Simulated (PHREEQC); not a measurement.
PHREEQC input (ion-association model, wateq4f.dat):

```
SOLUTION_SPECIES
  PO4-3 + 3H+ = H3PO4  # constants of phreeqc.dat
    -log_k 21.721
    -delta_h -10.1 kJ
SOLUTION 1
  temp 20
  units mol/kgw
  pH 7 charge
  P 0.0076
  Na 0.0079
  Cl 0.004
  K 0.004
END
```

Output (species under 1e-10 mol/kgw left out):

```
Initial solution 1.

-----------------------------Solution composition------------------------------

	Elements           Molality       Moles

	Cl                4.000e-03   4.000e-03
	K                 4.000e-03   4.000e-03
	Na                7.900e-03   7.900e-03
	P                 7.600e-03   7.600e-03

----------------------------Description of solution----------------------------

                                       pH  =   5.690      Charge balance
                                       pe  =   4.000
                        Activity of water  =   1.000
                 Ionic strength (mol/kgw)  =   1.220e-02
                       Mass of water (kg)  =   1.000e+00
                 Total alkalinity (eq/kg)  =   3.000e-04
                       Temperature (°C)  =  20.00
                  Electrical balance (eq)  =  -3.463e-13
 Percent error, 100*(Cat-|An|)/(Cat+|An|)  =  -0.00
                               Iterations  =   8
                                  Total H  = 1.110273e+02
                                  Total O  = 5.553662e+01

----------------------------Distribution of species----------------------------

                                               Log       Log       Log    mole V
   Species          Molality    Activity  Molality  Activity     Gamma  cm³/mol

   H+              2.247e-06   2.039e-06    -5.648    -5.690    -0.042      0.00
   OH-             3.730e-09   3.328e-09    -8.428    -8.478    -0.050     (0)
   H2O             5.551e+01   9.996e-01     1.744    -0.000     0.000     18.05
Cl            4.000e-03
   Cl-             4.000e-03   3.570e-03    -2.398    -2.447    -0.049     (0)
K             4.000e-03
   K+              3.998e-03   3.569e-03    -2.398    -2.447    -0.049     (0)
   KHPO4-          1.502e-06   1.349e-06    -5.823    -5.870    -0.047     (0)
Na            7.900e-03
   Na+             7.897e-03   7.073e-03    -2.103    -2.150    -0.048     (0)
   NaHPO4-         2.976e-06   2.673e-06    -5.526    -5.573    -0.047     (0)
P             7.600e-03
   H2PO4-          7.294e-03   6.550e-03    -2.137    -2.184    -0.047     (0)
   HPO4-2          2.996e-04   1.938e-04    -3.523    -3.713    -0.189     (0)
   NaHPO4-         2.976e-06   2.673e-06    -5.526    -5.573    -0.047     (0)
   H3PO4           1.846e-06   1.851e-06    -5.734    -5.733     0.001     (0)
   KHPO4-          1.502e-06   1.349e-06    -5.823    -5.870    -0.047     (0)
   PO4-3           1.031e-10   3.870e-11    -9.987   -10.412    -0.426     (0)

------------------------------Saturation indices-------------------------------

  Phase               SI** log IAP   log K(293 K,   1 atm)

  H2(g)           -19.38    -22.51   -3.13  H2
  H2O(g)           -1.64     -0.00    1.64  H2O
  Halite           -6.17     -4.60    1.57  NaCl
  O2(g)           -46.15    -49.00   -2.85  O2

**For a gas, SI = log10(fugacity). Fugacity = pressure * phi / 1 atm.
  For ideal gases, phi = 1.
```

Precipitation was switched off in this run. H3PO4, which wateq4f.dat lacks, is added to it with the constant of phreeqc.dat. Rows of some solids may be left out of the saturation table. The pe isn't typed and stays at its default of 4, so the indices of metals, sulfur and redox gases mean little.
